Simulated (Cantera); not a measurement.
Mixture: C₂H₄ : O₂ : N₂ = 1 : 7.32 : 27.5 (molar parts), at 9.87 atm, adiabatic and at constant volume. Ignition delay is the time to a rise of 400 K.

Cantera simulation using GRI-Mech 3.0 (53 species, 325 reactions); the numbers are that mechanism's predictions, not measurements. GRI-Mech 3.0 was tuned for natural gas; its chemistry of ethylene as a main component is partial and can be far from experiment.

Problem. What does this change do: constant pressure in place of constant volume?

Solution. 
| quantity | before | after |
|---|---|---|
| delay at 1200 K | 0.972 ms | 0.982 ms |
| delay at 1300 K | 0.106 ms | 0.109 ms |
| delay at 1400 K | 18.5 µs | 19.9 µs |
| delay at 1500 K | 7.39 µs | 8.08 µs |
| delay at 1600 K | 4.16 µs | 4.60 µs |
| delay at 1700 K | 2.73 µs | 3.03 µs |
| apparent activation energy between 1500 and 1700 K | 110 kJ/mol | 100 kJ/mol |

Problem. What does this change do: N2 27.5 to 52 parts?

Solution. 
```csv
quantity,before,after
delay at 1200 K,0.972 ms,1.37 ms
delay at 1300 K,0.106 ms,0.139 ms
delay at 1400 K,18.5 µs,25.7 µs
delay at 1500 K,7.39 µs,11.2 µs
delay at 1600 K,4.16 µs,6.73 µs
delay at 1700 K,2.73 µs,4.82 µs
apparent activation energy between 1500 and 1700 K,110 kJ/mol,90 kJ/mol
```
